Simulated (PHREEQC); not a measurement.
PHREEQC input (ion-association model, phreeqc.dat):

```
SOLUTION 1
  temp 9.1
  units mmol/kgw
  pH 7 charge
  F 46.234
  N(-3) 23
  Si 0.039
  B 0.047
  Cl 9
END
```

Output (species under 1e-10 mol/kgw left out):

```
Initial solution 1.

-----------------------------Solution composition------------------------------

	Elements           Molality       Moles

	B                 4.700e-05   4.700e-05
	Cl                9.000e-03   9.000e-03
	F                 4.623e-02   4.623e-02
	N(-3)             2.300e-02   2.300e-02
	Si                3.900e-05   3.900e-05

----------------------------Description of solution----------------------------

                                       pH  =   2.703      Charge balance
                                       pe  =   4.000
    Specific Conductance (µS/cm,   9°C)  = 2390
                        Density (g/cm³)  =   1.00053
                               Volume (L)  =   1.00112
                        Activity of water  =   0.999
                 Ionic strength (mol/kgw)  =   2.528e-02
                       Mass of water (kg)  =   1.000e+00
                 Total alkalinity (eq/kg)  =  -3.223e-02
                       Temperature (°C)  =   9.10
                  Electrical balance (eq)  =  -1.302e-14
 Percent error, 100*(Cat-|An|)/(Cat+|An|)  =  -0.00
                               Iterations  =  14
                                  Total H  = 1.111364e+02
                                  Total O  = 5.550622e+01

----------------------------Distribution of species----------------------------

                                               Log       Log       Log    mole V
   Species          Molality    Activity  Molality  Activity     Gamma  cm³/mol

   H+              2.243e-03   1.981e-03    -2.649    -2.703    -0.054      0.00
   H2O             5.551e+01   9.987e-01     1.744    -0.001     0.000     18.02
B             4.700e-05
   BF4-            4.654e-05   4.012e-05    -4.332    -4.397    -0.064     (0)
   BF3OH-          4.457e-07   3.842e-07    -6.351    -6.415    -0.064     (0)
   BF2(OH)2-       1.192e-08   1.028e-08    -7.924    -7.988    -0.064     (0)
   H3BO3           8.813e-10   8.865e-10    -9.055    -9.052     0.003     37.70
Cl            9.000e-03
   Cl-             9.000e-03   7.729e-03    -2.046    -2.112    -0.066     17.41
F             4.623e-02
   HF              2.832e-02   2.849e-02    -1.548    -1.545     0.003     11.57
   F-              1.475e-02   1.264e-02    -1.831    -1.898    -0.067     -1.62
   HF2-            1.371e-03   1.182e-03    -2.863    -2.927    -0.064     21.11
   BF4-            4.654e-05   4.012e-05    -4.332    -4.397    -0.064     (0)
   SiF6-2          3.900e-05   2.187e-05    -4.409    -4.660    -0.251     41.47
   BF3OH-          4.457e-07   3.842e-07    -6.351    -6.415    -0.064     (0)
   BF2(OH)2-       1.192e-08   1.028e-08    -7.924    -7.988    -0.064     (0)
N(-3)         2.300e-02
   NH4+            2.300e-02   1.958e-02    -1.638    -1.708    -0.070     17.33
   NH3             1.705e-09   1.715e-09    -8.768    -8.766     0.003     23.43
Si            3.900e-05
   SiF6-2          3.900e-05   2.187e-05    -4.409    -4.660    -0.251     41.47

------------------------------Saturation indices-------------------------------

  Phase               SI** log IAP   log K(282 K,   1 atm)

  Chalcedony       -9.56    -13.31   -3.75  SiO2
  H2(g)           -13.43    -16.48   -3.05  H2
  H2O(g)           -1.94     -0.00    1.94  H2O
  NH3(g)          -10.92     -8.77    2.15  NH3
  O2(g)           -62.08    -64.83   -2.76  O2
  Quartz           -9.08    -13.31   -4.23  SiO2
  SiO2(a)         -10.46    -13.31   -2.85  SiO2

**For a gas, SI = log10(fugacity). Fugacity = pressure * phi / 1 atm.
  For ideal gases, phi = 1.
```

Precipitation was switched off in this run. Complexes and solids missing from the database can't appear. Away from 25 °C the constants follow the database's enthalpies or fits; those with neither stay at their 25 °C values. SiF6-2 is the database's only silicon fluoride. Real BF4- forms and hydrolyses slowly; the run takes it at equilibrium. Rows of some solids may be left out of the saturation table. The pe isn't typed and stays at its default of 4, so the indices of metals, sulfur and redox gases mean little. The printed conductance leaves out ions that have no diffusion coefficient in the database. Solids whose constants lack an enthalpy keep their 25 °C log K in the table.
